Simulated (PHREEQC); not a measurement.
Make-up at 25 °C: 0.012 mol/kgw SrCl2, 5.2e-05 mol/kgw CO2 and 0.0085 mol/kgw MgSO4. Closed to the air; pH follows from the charge balance.

All values are PHREEQC results (ion-association model, phreeqc.dat), not measurements.

The ionic strength comes out as 0.0556 mol/kgw. What activity coefficients do HCO3-, HSO4-, Cl-, SO4-2, H+ get?

HCO3- 0.82, HSO4- 0.81, Cl- 0.81, SO4-2 0.45, H+ 0.85.

No solid was allowed to form. Saturation is exceeded, for instance for Celestite; the values hold only as long as no solid forms. Complexes and solids missing from the database can't appear.
